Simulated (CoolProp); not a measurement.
A single-stage vapour-compression cycle with the fluid: evaporating at 206.15 K (dew point), condensing at 250.15 K (bubble point), superheat 8 K, subcooling 2 K, compressor efficiency 0.65, no pressure losses. The same conditions are run with several fluids, on thermodynamics alone (safety and materials aside).

Values from CoolProp's reference Helmholtz-energy equation of state of each fluid (nitrous oxide: Lemmon 2006; R13: Platzer 1990; ammonia: Gao 2020; C2F6 (R116): Lemmon 2006; CHF3 (R23): Penoncello 2003; C3F8 (R218): Lemmon 2006). The equations of Platzer and Polt are older, rougher fits.

```json
[
 {"fluid": "nitrous oxide", "cooling COP": "2.36", "pressure ratio": "5.23", "discharge temperature (K)": "356.8", "refrigerating effect (kJ/kg)": "279", "volumetric capacity (kJ/m³)": "2280"},
 {"fluid": "R13", "cooling COP": "2.40", "pressure ratio": "5.07", "discharge temperature (K)": "297.5", "refrigerating effect (kJ/kg)": "105", "volumetric capacity (kJ/m³)": "1360"},
 {"fluid": "ammonia", "cooling COP": "2.36", "pressure ratio": "12.3", "discharge temperature (K)": "466.6", "refrigerating effect (kJ/kg)": "1290", "volumetric capacity (kJ/m³)": "___"},
 {"fluid": "C2F6 (R116)", "cooling COP": "2.26", "pressure ratio": "5.38", "discharge temperature (K)": "___", "refrigerating effect (kJ/kg)": "73.3", "volumetric capacity (kJ/m³)": "1070"},
 {"fluid": "CHF3 (R23)", "cooling COP": "2.38", "pressure ratio": "5.65", "discharge temperature (K)": "327.1", "refrigerating effect (kJ/kg)": "___", "volumetric capacity (kJ/m³)": "1650"},
 {"fluid": "C3F8 (R218)", "cooling COP": "___", "pressure ratio": "___", "discharge temperature (K)": "265.5", "refrigerating effect (kJ/kg)": "80.4", "volumetric capacity (kJ/m³)": "___"}
]
```

Question: Some entries are withheld; supply them.

Answer: 
- ammonia, volumetric capacity (kJ/m³): 168
- C2F6 (R116), discharge temperature (K): 271.1
- CHF3 (R23), refrigerating effect (kJ/kg): 176
- C3F8 (R218), cooling COP: 2.42
- C3F8 (R218), pressure ratio: 8.96
- C3F8 (R218), volumetric capacity (kJ/m³): 175
